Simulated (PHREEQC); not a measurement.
0.15 mol of Quartz (SiO2) reacts with 1 kg of water holding 17 mmol/kgw NaCl at 10 °C by the database's rate law, with 0.59 m² per mol, salt factor 26. O2 is buffered at 0.21 atm. CO2 is held at log p = -3.4 (atm). Nothing may precipitate in this run.

Model: ion-association model, phreeqc.dat, run in PHREEQC.

```tsv
time (s)	pH	dissolved Si (mol/kgw)	SI of Quartz
1250000	5.56	8.54e-9	-3.85
2500000	5.56	1.71e-8	-3.55
3750000	5.56	2.56e-8	-3.38
5000000	5.56	3.42e-8	-3.25
6250000	5.56	4.27e-8	-3.15
7500000	5.56	5.12e-8	-3.08
8750000	5.56	5.98e-8	-3.01
1.00e7	5.56	6.83e-8	-2.95
1.12e7	5.56	7.68e-8	-2.90
1.25e7	5.56	8.54e-8	-2.85
1.38e7	5.56	9.39e-8	-2.81
1.50e7	5.56	1.02e-7	-2.77
1.62e7	5.56	1.11e-7	-2.74
1.75e7	5.56	1.19e-7	-2.71
1.88e7	5.56	1.28e-7	-2.68
2.00e7	5.56	1.37e-7	-2.65
```

Complexes and solids missing from the database can't appear. Constants without temperature data keep their 25 °C values here.
